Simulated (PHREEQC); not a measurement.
PHREEQC input (ion-association model, phreeqc.dat):

```
SOLUTION 1
  temp 20
  units mmol/kgw
  pH 7 charge
  F 83
  K 44
  P 4.7
END
```

Output (species under 1e-10 mol/kgw left out):

```
Initial solution 1.

-----------------------------Solution composition------------------------------

	Elements           Molality       Moles

	F                 8.300e-02   8.300e-02
	K                 4.400e-02   4.400e-02
	P                 4.700e-03   4.700e-03

----------------------------Description of solution----------------------------

                                       pH  =   3.031      Charge balance
                                       pe  =   4.000
    Specific Conductance (µS/cm,  20°C)  = 4455
                        Density (g/cm³)  =   1.00091
                               Volume (L)  =   1.00288
                        Activity of water  =   0.998
                 Ionic strength (mol/kgw)  =   4.509e-02
                       Mass of water (kg)  =   1.000e+00
                 Total alkalinity (eq/kg)  =  -4.370e-02
                       Temperature (°C)  =  20.00
                  Electrical balance (eq)  =  -2.859e-11
 Percent error, 100*(Cat-|An|)/(Cat+|An|)  =  -0.00
                               Iterations  =   8
                                  Total H  = 1.110655e+02
                                  Total O  = 5.552502e+01

----------------------------Distribution of species----------------------------

                                               Log       Log       Log    mole V
   Species          Molality    Activity  Molality  Activity     Gamma  cm³/mol

   H+              1.085e-03   9.317e-04    -2.965    -3.031    -0.066      0.00
   H2O             5.551e+01   9.978e-01     1.744    -0.001     0.000     18.05
F             8.300e-02
   HF              3.724e-02   3.763e-02    -1.429    -1.424     0.005     12.26
   F-              3.592e-02   2.944e-02    -1.445    -1.531    -0.086     -1.22
   HF2-            4.921e-03   4.076e-03    -2.308    -2.390    -0.082     21.97
K             4.400e-02
   K+              4.400e-02   3.612e-02    -1.357    -1.442    -0.086      8.98
   KHPO4-          1.937e-08   1.618e-08    -7.713    -7.791    -0.078     38.70
P             4.700e-03
   H2PO4-          4.246e-03   3.548e-03    -2.372    -2.450    -0.078     33.53
   H3PO4           4.533e-04   4.580e-04    -3.344    -3.339     0.005     47.12
   HPO4-2          4.786e-07   2.298e-07    -6.320    -6.639    -0.319      7.51
   KHPO4-          1.937e-08   1.618e-08    -7.713    -7.791    -0.078     38.70

------------------------------Saturation indices-------------------------------

  Phase               SI** log IAP   log K(293 K,   1 atm)

  H2(g)           -14.10    -17.19   -3.09  H2
  H2O(g)           -1.63     -0.00    1.63  H2O
  O2(g)           -56.79    -59.64   -2.85  O2

**For a gas, SI = log10(fugacity). Fugacity = pressure * phi / 1 atm.
  For ideal gases, phi = 1.
```

This is a speciation only: nothing precipitates in the calculation. Rows of some solids may be left out of the saturation table. The pe isn't typed and stays at its default of 4, so the indices of metals, sulfur and redox gases mean little. The printed conductance leaves out ions that have no diffusion coefficient in the database.
